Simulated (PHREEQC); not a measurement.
NaOH is added in steps, without added water, to 1 kg of water holding 1.8 mol/kgw MgSO4, 0.25 mol/kgw Na2SO4 and 0.00064 mol/kgw H4SiO4, at 25 °C. The system is closed to CO2. The run lets Bloedite, Brucite, Epsomite, Hexahydrite, Kieserite, Mirabilite, SiO2(a), Thenardite precipitate or redissolve, and no other solid.

Base run: PHREEQC, Pitzer model, pitzer.dat. Each further column changes one thing. The table gives pH.

| NaOH added (mol) | base | MgSO4 from 1.8 to 1.62 mol/kgw | diluted 2-fold with water | no solid may form |
|---|---|---|---|---|
| 0 | 6.04 | 6.10 | 6.42 | 6.04 |
| 0.285 | 8.81 | 8.87 | 9.09 | 11.43 |
| 0.665 | 8.86 | 8.92 | 9.18 | 11.97 |
| 0.95 | 8.90 | 8.96 | 9.26 | 12.27 |
| 1.235 | 8.94 | 9.00 | 9.37 | 12.56 |
| 1.615 | 9.00 | ___ | 9.64 | 12.94 |
| 1.9 | 9.05 | ___ | 12.74 | 13.21 |
| 2.185 | 9.10 | 9.19 | 13.35 | 13.45 |
| 2.565 | 9.19 | 9.31 | 13.69 | 13.71 |
| 2.85 | 9.27 | 9.45 | ___ | 13.86 |
| 3.135 | 9.39 | ___ | 13.98 | 13.99 |
| 3.515 | 9.78 | 13.22 | 14.13 | 14.15 |
| 3.8 | 13.09 | 13.56 | 14.23 | ___ |

### Question
Fill in the missing entries.

### Answer

- 1.615, MgSO4 from 1.8 to 1.62 mol/kgw: 9.07
- 1.9, MgSO4 from 1.8 to 1.62 mol/kgw: 9.13
- 2.85, diluted 2-fold with water: 13.85
- 3.135, MgSO4 from 1.8 to 1.62 mol/kgw: 9.75
- 3.8, no solid may form: 14.25

In brines, pH and single-ion activities rest on the MacInnes convention. In at least one series the solution becomes supersaturated in solids that the run did not let form, among them Brucite.
